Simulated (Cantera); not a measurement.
Input: 1 mol CO, 0.35 mol H₂, equilibrated at 2225 °C and 10.0 mbar.

These are equilibrium values from Cantera (NASA tables, ideal gas, pure condensed phases), not measurements of a reactor. Candidate condensed phases: C, C₆H₆, C₇H₈, C₈H₁₈, H₂O; 110 gas species. Rates play no part.

Base state: CO 0.700, H₂ 0.191, H 0.109 (mole fractions); condensed: gas only.

### Question
What changes in the equilibrium state with this change: 0.46 mol NH₃ added?

### Answer
| species | before | after |
|---|---|---|
| CO | 0.700 | 0.408 |
| H₂ | 0.191 | 0.351 |
| H | 0.109 | 0.148 |
| N₂ | 0 | 0.0938 |
| HCN | 0 | 2.25e-5 |
| H₂O | 1.46e-6 | 1.98e-5 |
